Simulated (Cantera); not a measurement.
## Dilute partial oxidation

A perfectly stirred reactor is fed with 0.939 % C₂H₆, 2.23 % O₂, 96.8 % N₂, equivalence ratio 1.5, at 2.70 bar; it is held at 1325 K, and followed from long to short residence time.

Computed with Cantera and GRI-Mech 3.0 (53 species, 325 reactions). The temperature is held fixed by assumption; the heat of reaction is taken as removed at once.

```tsv
τ (s)	x C₂H₆	x O₂	x CH₃	x N₂O	x H₂O₂
0.68	2.71e-5	0.000536	6.07e-6	6.98e-9	2.16e-9
0.34	3.77e-5	0.000737	8.15e-6	9.74e-9	3.38e-9
0.17	5.33e-5	0.00103	1.11e-5	1.35e-8	5.40e-9
0.087	7.59e-5	0.00144	1.50e-5	1.81e-8	8.78e-9
0.044	0.000111	0.00206	2.06e-5	2.36e-8	1.52e-8
0.022	0.000167	0.00300	2.83e-5	2.88e-8	2.88e-8
0.011	0.000260	0.00437	3.88e-5	3.15e-8	5.94e-8
0.0056	0.000414	0.00622	5.17e-5	3.02e-8	1.30e-7
0.0028	0.000685	0.00865	6.70e-5	2.48e-8	3.07e-7
0.0014	0.00116	0.0115	8.23e-5	1.76e-8	7.33e-7
0.00072	0.00193	0.0146	9.32e-5	1.12e-8	1.62e-6
```
x: mole fraction; the columns are a selection and need not sum to one.
